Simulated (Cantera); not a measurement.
Cantera with NASA thermochemical tables; ideal gases at 1 bar, condensed phases pure. Values are per mole of reaction as written; species without (g) are pure solids or liquids, kept so even where they would boil at 1 bar. TiC: taken at fixed stoichiometry.

C + TiCl₂ ⇌ 2 Cl(g) + TiC

| T (K) | ΔH° (kJ) | ΔS° (J/K) | ΔG° (kJ) | log10 K |
|---|---|---|---|---|
| 300 | 574.0 | 261.5 | 495.5 | -86.28 |
| 700 | 573.5 | 260.8 | 391.0 | -29.17 |
| 800 | ___ | ___ | ___ | ___ |
| 900 | 572.2 | 259.1 | 339.0 | -19.67 |
| 1000 | ___ | ___ | ___ | ___ |
| 1100 | ___ | ___ | ___ | ___ |
| 1200 | 568.3 | 255.4 | 261.8 | -11.39 |
| 1300 | ___ | ___ | ___ | ___ |

### Question
Fill in the missing entries.

### Answer

- 800, ΔH° (kJ): 573.0
- 800, ΔS° (J/K): 260.1
- 800, ΔG° (kJ): 364.9
- 800, log10 K: -23.83
- 1000, ΔH° (kJ): 571.1
- 1000, ΔS° (J/K): 258.0
- 1000, ΔG° (kJ): 313.1
- 1000, log10 K: -16.36
- 1100, ΔH° (kJ): 569.8
- 1100, ΔS° (J/K): 256.7
- 1100, ΔG° (kJ): 287.4
- 1100, log10 K: -13.65
- 1300, ΔH° (kJ): 566.6
- 1300, ΔS° (J/K): 254.1
- 1300, ΔG° (kJ): 236.3
- 1300, log10 K: -9.49
